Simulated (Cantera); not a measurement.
Input: 1 mol acetone, 0.44 mol O₂, 0.76 mol H₂, held at 1300 K and 29.0 bar.

Cantera equilibrium calculation (NASA polynomials, part measured and part estimated; ideal gas, pure solids and liquids). Candidate condensed phases: C, C₆H₆, C₇H₈, C₈H₁₈, H₂O; 110 gas species. The feed counts by its element totals alone. Rates play no part.

Base state: H₂ 0.564, CO 0.304, CH₄ 0.0726, H₂O 0.0454, CO₂ 0.0139, C₂H₄ 1.53e-5, C₂H₆ 1.27e-5 (mole fractions); condensed: C(graphite).

### Question
What changes in the equilibrium state with this change: temperature from 1300 K to 2723 K?

### Answer
```
species             before     after
-----------------  -------  --------
H₂                   0.564     0.640
CO                   0.304     0.332
C₂H₂ (acetylene)   3.25e-7    0.0164
CH₄                 0.0726   0.00129
H₂O                 0.0454   9.06e-5
CO₂                 0.0139   6.93e-6
C₄H₂                 <1e-9  0.000174
H                  1.54e-7   0.00920
C₂H                  <1e-9   2.60e-5
C₂H₂ (vinylidene)    <1e-9   2.55e-5
C₃H₃ (propargyl)     <1e-9   2.07e-5
C(graphite), mol      1.05     0.919
```

### Question
What changes in the equilibrium state with this change: acetone replaced by CO?

### Answer
```
species            before     after
----------------  -------  --------
CO                  0.304     0.318
H₂O                0.0454     0.251
CO₂                0.0139     0.250
H₂                  0.564     0.181
CH₄                0.0726  0.000451
C₂H₆              1.27e-5   1.54e-9
C₂H₄              1.53e-5   5.76e-9
C(graphite), mol     1.05         0
```

### Question
What changes in the equilibrium state with this change: acetone replaced by C₃H₆?

### Answer
```json
[
 {"species": "H₂", "before": "0.564", "after": "0.682"},
 {"species": "CO", "before": "0.304", "after": "0.176"},
 {"species": "CH₄", "before": "0.0726", "after": "0.106"},
 {"species": "CO₂", "before": "0.0139", "after": "0.00463"},
 {"species": "H₂O", "before": "0.0454", "after": "0.0317"},
 {"species": "C₂H₆", "before": "1.27e-5", "after": "2.25e-5"},
 {"species": "C₂H₄", "before": "1.53e-5", "after": "2.23e-5"},
 {"species": "C(graphite), mol", "before": "1.05", "after": "1.84"}
]
```
